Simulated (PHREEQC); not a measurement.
Part of a PHREEQC output (ion-association model, wateq4f.dat) (species under 1e-09 mol/kgw left out):

```
Initial solution 1.

-----------------------------Solution composition------------------------------

	Elements           Molality       Moles

	As(5)             6.100e-03   6.100e-03
	Cl                1.500e-02   1.500e-02
	Na                1.220e-02   1.220e-02

----------------------------Description of solution----------------------------

                                       pH  =   2.273      Charge balance
                                       pe  =   4.000
                        Activity of water  =   0.999
                 Ionic strength (mol/kgw)  =   1.817e-02
                       Mass of water (kg)  =   1.000e+00
                 Total alkalinity (eq/kg)  =  -8.900e-03
                       Temperature (°C)  =  25.00
                  Electrical balance (eq)  =  -9.218e-13
 Percent error, 100*(Cat-|An|)/(Cat+|An|)  =  -0.00
                               Iterations  =   9
                                  Total H  = 1.110335e+02
                                  Total O  = 5.553062e+01

----------------------------Distribution of species----------------------------

                                               Log       Log       Log    mole V
   Species          Molality    Activity  Molality  Activity     Gamma  cm³/mol

   H+              5.966e-03   5.328e-03    -2.224    -2.273    -0.049      0.00
   H2O             5.551e+01   9.993e-01     1.744    -0.000     0.000     18.07
As(5)         6.100e-03
   H2AsO4-         3.166e-03   2.772e-03    -2.499    -2.557    -0.058     (0)
   H3AsO4          2.934e-03   2.946e-03    -2.533    -2.531     0.002     (0)
   HAsO4-2         6.129e-08   3.599e-08    -7.213    -7.444    -0.231     (0)
Cl            1.500e-02
   Cl-             1.500e-02   1.309e-02    -1.824    -1.883    -0.059     (0)
Na            1.220e-02
   Na+             1.220e-02   1.070e-02    -1.914    -1.971    -0.057     (0)

------------------------------Saturation indices-------------------------------

  Phase               SI** log IAP   log K(298 K,   1 atm)

  As2O5(cr)       -13.29     -5.06    8.23  As2O5
  H2(g)           -12.55    -15.70   -3.15  H2
  H2O(g)           -1.51     -0.00    1.51  H2O
  Halite           -5.44     -3.85    1.58  NaCl
  O2(g)           -58.09    -60.99   -2.89  O2

**For a gas, SI = log10(fugacity). Fugacity = pressure * phi / 1 atm.
  For ideal gases, phi = 1.
```

What share of the As does its main species hold, and what mean charge does dissolved As carry?

H2AsO4- holds 52 % of the As; over all its species the charge per As is -0.52.

This is a speciation only: nothing precipitates in the calculation. Rows of some solids may be left out of the saturation table. The pe isn't typed and stays at its default of 4, so the indices of metals, sulfur and redox gases mean little.
